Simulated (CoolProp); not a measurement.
A single-stage vapour-compression cycle with the fluid: evaporating at 288.15 K (dew point), condensing at 356.15 K (bubble point), superheat 10 K, subcooling 2 K, compressor efficiency 0.8, no pressure losses. The same conditions are run with several fluids, on thermodynamics alone (safety and materials aside).

Values from CoolProp's reference Helmholtz-energy equation of state of each fluid (cyclopentane: Gedanitz 2015; R1234ze(Z): Akasaka 2019; diethyl ether: Thol 2014; R21: Platzer 1990; R1336mzz(E): Akasaka 2023; vinyl chloride: Thol 2022). The equations of Platzer and Polt are older, rougher fits.

**Question.** Rank cyclopentane, R1234ze(Z), diethyl ether, R21, R1336mzz(E), vinyl chloride by cooling COP, highest first.

**Answer.** cyclopentane (2.74), R21 (2.67), vinyl chloride (2.59), diethyl ether (2.47), R1234ze(Z) (2.45), R1336mzz(E) (2.05)

```
fluid           pressure ratio  discharge temperature (K)  refrigerating effect (kJ/kg)  volumetric capacity (kJ/m³)
--------------  --------------  -------------------------  ----------------------------  ---------------------------
cyclopentane              9.71                      380.9                           298                          240
R1234ze(Z)                7.44                      373.4                           131                          789
diethyl ether             9.05                      360.5                           231                          340
R21                       7.18                      408.6                           170                          939
R1336mzz(E)               7.61                      357.0                          73.0                          684
vinyl chloride            5.71                      407.5                           234                         1810
```
